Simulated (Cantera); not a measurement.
Input (Python, Cantera) and output of one run.

```python
import numpy as np
import cantera as ct

gas_names = """
    TiO NO2 H O3 NH3
""".split()
cond_names = """
    Ti4O7(s) Ti4O7(L) TiN(s) TiN(L) TiO2(ru) TiO2(L)
""".split()


# ... load() reads the species with a 1 bar reference pressure and builds the phases ...
species = {s.name: s for s in load("nasa_gas.yaml", gas_names) + load("nasa_condensed.yaml", cond_names)}
# Each term lists the table entries of one substance; the one whose range holds T is used.
reactions = {
    'Ti4O7 + TiN = 5 TiO(g) + NO2(g)':
        [(-1, ['Ti4O7(s)', 'Ti4O7(L)']), (-1, ['TiN(s)', 'TiN(L)']), (5, ['TiO']), (1, ['NO2'])],
    '9 H(g) + 2 O3(g) + 3 TiN = 3 NH3(g) + 3 TiO2':
        [(-9, ['H']), (-2, ['O3']), (-3, ['TiN(s)', 'TiN(L)']), (3, ['NH3']), (3, ['TiO2(ru)', 'TiO2(L)'])],
}


def pick(names, T):
    return next(species[n] for n in names if species[n].thermo.min_temp <= T <= species[n].thermo.max_temp)


results = []
for label, terms in reactions.items():
    print(label)
    print("     T/K   dH/kJ  dS/(J/K)   dG/kJ   log10 K")
    for T in [300, 2098, 2173, 2248, 2323, 2398, 2473, 2548, 2623, 2698]:
        used = [(nu, pick(names, T)) for nu, names in terms]
        dH = sum(nu * s.thermo.h(T) for nu, s in used) / 1e6
        dS = sum(nu * s.thermo.s(T) for nu, s in used) / 1e3
        dG = dH - T * dS / 1e3
        logK = -dG * 1e6 / (ct.gas_constant * T * np.log(10))
        results.append((label, T, dH, dS, dG, logK, [s.name for _, s in used]))
        print(f"{T:8g} {dH:8.1f} {dS:8.1f} {dG:8.1f} {logK:8.2f}")
```

Result:

```
Ti4O7 + TiN = 5 TiO(g) + NO2(g)
     T/K   dH/kJ  dS/(J/K)   dG/kJ   log10 K
     300   4048.3   1178.2   3694.8  -643.32
    2098   3622.9    870.3   1796.9   -44.74
    2173   3609.6    864.1   1731.9   -41.63
    2248   3596.3    858.1   1667.3   -38.74
    2323   3583.0    852.3   1603.1   -36.05
    2398   3569.7    846.6   1539.4   -33.53
    2473   3556.4    841.2   1476.1   -31.18
    2548   3543.1    835.9   1413.2   -28.97
    2623   3529.8    830.8   1350.7   -26.90
    2698   3516.5    825.8   1288.6   -24.95
9 H(g) + 2 O3(g) + 3 TiN = 3 NH3(g) + 3 TiO2
     T/K   dH/kJ  dS/(J/K)   dG/kJ   log10 K
     300  -4204.9   -872.6  -3943.1   686.55
    2098  -4318.1  -1016.6  -2185.3    54.41
    2173  -4119.0   -923.1  -2113.1    50.79
    2248  -4118.9   -923.0  -2043.9    47.49
    2323  -4119.1   -923.1  -1974.6    44.40
    2398  -4119.6   -923.4  -1905.4    41.50
    2473  -4120.5   -923.7  -1836.1    38.78
    2548  -4121.6   -924.2  -1766.8    36.22
    2623  -4123.0   -924.7  -1697.5    33.80
    2698  -4124.7   -925.3  -1628.1    31.52
```

Standard-state values (1 bar) from the NASA 1993 polynomials, evaluated with Cantera. TiN: taken at fixed stoichiometry. Condensed species are held in their standard states even where they would react or evaporate.
